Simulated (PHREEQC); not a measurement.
A solution holds 2.6 mmol/kgw NaBr, 6.3 mmol/kgw SrCl2 and 1.9 mmol/kgw MgCl2, at 25 °C. Closed to the air; pH follows from the charge balance.

Computed with PHREEQC (ion-association model, wateq4f.dat).

```
quantity                  before    after
-----------------------  -------  -------
MgOH+ (mol/kgw)          3.70e-8  3.52e-8
SrOH+ (mol/kgw)          1.73e-9  2.47e-9
SI of Brucite (Mg(OH)2)    -5.97    -6.00
```

Name the change that produced these shifts.
(A) SrCl2 from 0.0063 to 0.0126 mol/kgw
(B) NaBr left out
(C) SrCl2 from 0.0063 to 0.00945 mol/kgw
(D) temperature from 25 to 65 °C

C, SrCl2 from 0.0063 to 0.00945 mol/kgw

Precipitation was switched off in this run.
